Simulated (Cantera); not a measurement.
A closed system holds: 1 mol Si, 2.2 mol HBr, 0.66 mol H2, held at 150 Pa.

Points: T (K) = 500, 600, 700, 800, 900, 1000, 1100, 1200, 1300, 1400, 1500, 1600, 1700.

Cantera's Mixture.equilibrate('TP', solver="vcs", rtol=1e-11, max_steps=5000) on the NASA tables stopped like this:

```
  x: H2 7.575e-01  SiBr4 2.337e-01  SiHBr3 4.387e-03  HBr 4.374e-03
   condensed (mol): Si(cr) 0.4499
T = 800 K  P = 150 Pa  gas = 2.318 mol
   x: H2 7.481e-01  SiBr4 2.290e-01  HBr 1.756e-02  SiHBr3 4.851e-03  SiBr2 2.322e-04  SiBr3 1.775e-04
   condensed (mol): Si(cr) 0.4569
T = 900 K  P = 150 Pa  gas = 2.34 mol
   x: H2 7.243e-01  SiBr4 2.165e-01  HBr 5.032e-02  SiHBr3 5.009e-03  SiBr2 2.832e-03  SiBr3 1.029e-03
   condensed (mol): Si(cr) 0.4725
T = 1000 K  P = 150 Pa  gas = 2.399 mol
   x: H2 6.758e-01  SiBr4 1.854e-01  HBr 1.107e-01  SiBr2 1.959e-02  SiHBr3 4.620e-03  SiBr3 3.842e-03
   condensed (mol): Si(cr) 0.4878
ERROR: FAILURE its = 5001!

*******************************************************************************
CanteraError thrown by MultiPhase::equilibrate:
VCS solver failed. Return code: -1
*******************************************************************************
```

**Question.** What got this run through?

**Answer.** This is not unique; one that fits is The failure is numerical, not chemical. The same input converged with solver="gibbs", rtol=1e-10, max_steps=50000, and the result passed a check of the equilibrium conditions:
```
T = 500 K  P = 150 Pa  gas = 2.308 mol
   x: H2 7.610e-01  SiBr4 2.361e-01  SiHBr3 2.867e-03
   condensed (mol): Si(cr) 0.4484
T = 600 K  P = 150 Pa  gas = 2.308 mol
   x: H2 7.603e-01  SiBr4 2.353e-01  SiHBr3 3.717e-03  HBr 6.694e-04
   condensed (mol): Si(cr) 0.4482
T = 700 K  P = 150 Pa  gas = 2.31 mol
   x: H2 7.575e-01  SiBr4 2.337e-01  SiHBr3 4.387e-03  HBr 4.374e-03
   condensed (mol): Si(cr) 0.4499
T = 800 K  P = 150 Pa  gas = 2.318 mol
   x: H2 7.481e-01  SiBr4 2.290e-01  HBr 1.756e-02  SiHBr3 4.851e-03  SiBr2 2.322e-04  SiBr3 1.775e-04
   condensed (mol): Si(cr) 0.4569
T = 900 K  P = 150 Pa  gas = 2.34 mol
   x: H2 7.243e-01  SiBr4 2.165e-01  HBr 5.032e-02  SiHBr3 5.009e-03  SiBr2 2.832e-03  SiBr3 1.029e-03
   condensed (mol): Si(cr) 0.4725
T = 1000 K  P = 150 Pa  gas = 2.399 mol
   x: H2 6.758e-01  SiBr4 1.854e-01  HBr 1.107e-01  SiBr2 1.959e-02  SiHBr3 4.620e-03  SiBr3 3.842e-03
   condensed (mol): Si(cr) 0.4878
T = 1100 K  P = 150 Pa  gas = 2.536 mol
   x: H2 5.981e-01  HBr 1.885e-01  SiBr4 1.201e-01  SiBr2 8.093e-02  SiBr3 8.919e-03  SiHBr3 3.320e-03  Br 1.280e-04
   condensed (mol): Si(cr) 0.4592
T = 1200 K  P = 150 Pa  gas = 2.732 mol
   x: H2 5.231e-01  HBr 2.410e-01  SiBr2 1.826e-01  SiBr4 4.069e-02  SiBr3 1.044e-02  SiHBr3 1.445e-03  Br 7.030e-04
   condensed (mol): Si(cr) 0.3575
T = 1300 K  P = 150 Pa  gas = 2.833 mol
   x: H2 4.969e-01  HBr 2.482e-01  SiBr2 2.385e-01  SiBr4 7.111e-03  SiBr3 6.384e-03  Br 2.418e-03  SiHBr3 3.957e-04
   condensed (mol): Si(cr) 0.2848
T = 1400 K  P = 150 Pa  gas = 2.861 mol
   x: H2 4.952e-01  SiBr2 2.540e-01  HBr 2.397e-01  Br 6.446e-03  SiBr3 3.285e-03  SiBr4 1.158e-03  SiHBr3 1.048e-04
   condensed (mol): Si(cr) 0.2601
T = 1500 K  P = 150 Pa  gas = 2.879 mol
   x: H2 4.968e-01  SiBr2 2.571e-01  HBr 2.287e-01  Br 1.482e-02  SiBr3 1.743e-03  H 3.204e-04  SiBr 2.635e-04  SiBr4 2.234e-04
   condensed (mol): Si(cr) 0.2534
T = 1600 K  P = 150 Pa  gas = 2.906 mol
   x: H2 4.968e-01  SiBr2 2.529e-01  HBr 2.168e-01  Br 3.042e-02  H 9.895e-04  SiBr3 9.665e-04  SiBr 9.517e-04
   condensed (mol): Si(cr) 0.2591
T = 1700 K  P = 150 Pa  gas = 2.953 mol
   x: H2 4.926e-01  SiBr2 2.396e-01  HBr 2.042e-01  Br 5.702e-02  SiBr 2.860e-03  H 2.670e-03  SiBr3 5.492e-04  Si 4.524e-04
   condensed (mol): Si(L) 0.281
```

The gas is ideal and each condensed phase is pure. The tables' values for SiBr3, SiBr are old estimates; treat these amounts as uncertain.
